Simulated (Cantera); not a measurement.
Charge: 1 mol SF6, 0.015 mol SO2, 0.6 mol N2, held at 1375 K and 13.3 mbar.

Cantera equilibrium calculation (NASA polynomials, part measured and part estimated; ideal gas, pure solids and liquids). Candidate condensed phases: S; 35 gas species. The tables' values for SOF2, SF5, SF3 are old estimates; treat these amounts as uncertain. Equilibrium is a limit: real reactors are often held back by kinetics, nucleation or transport.

Base state: SF6 0.428, N2 0.310, F 0.164, SF4 0.0869, SO2F2 0.00592, SOF2 0.00313, SF5 0.000469, O2 0.000262 (mole fractions); condensed: gas only.

**Question.** What changes in the equilibrium state with this change: temperature from 1375 K to 2398 K?

**Answer.** 
| species | before | after |
|---|---|---|
| F | 0.164 | 0.804 |
| N2 | 0.310 | 0.0845 |
| S | <1e-9 | 0.0430 |
| SF6 | 0.428 | <1e-9 |
| S2 | <1e-9 | 0.0314 |
| SF | <1e-9 | 0.0245 |
| SF4 | 0.0869 | 1.54e-7 |
| SO2F2 | 0.00592 | <1e-9 |
| SO | <1e-9 | 0.00396 |
| SF5 | 0.000469 | <1e-9 |
| S2F2 (SSF2) | <1e-9 | 0.000122 |
| SN | <1e-9 | 1.14e-5 |
The tables' values for S2F2 (SSF2), SF3, SOF2 are old estimates; treat these amounts as uncertain.

**Question.** What changes in the equilibrium state with this change: temperature from 1375 K to 3123 K?

**Answer.** 
| species | before | after |
|---|---|---|
| F | 0.164 | 0.787 |
| S | <1e-9 | 0.127 |
| N2 | 0.310 | 0.0787 |
| SF6 | 0.428 | <1e-9 |
| SF4 | 0.0869 | <1e-9 |
| SO2F2 | 0.00592 | <1e-9 |
| SOF2 | 0.00313 | 1.01e-9 |
| S2 | <1e-9 | 0.00170 |
